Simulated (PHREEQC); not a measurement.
## Phosphoric acid bath: speciation

Dissolve 1.1 mmol/kgw KH2PO4 and 0.12 mmol/kgw H3AsO4 at 50 °C. It is in equilibrium with CO2 at log p = -3.4 (atm). Otherwise closed; pH follows from the charge balance.

The numbers come from PHREEQC with the ion-association model, wateq4f.dat.

This is a speciation only: nothing precipitates in the calculation.

Task: Estimate the pH, ionic strength.

Result: pH 4.02; ionic strength 0.00120 mol/kgw.

Task: In which forms is P present?

Result: H2PO4- 98 %, H3PO4 1.7 % of the P.

H3PO4, which wateq4f.dat lacks, is added to it with the constant of phreeqc.dat. Away from 25 °C the constants follow the database's enthalpies or fits; those with neither stay at their 25 °C values.
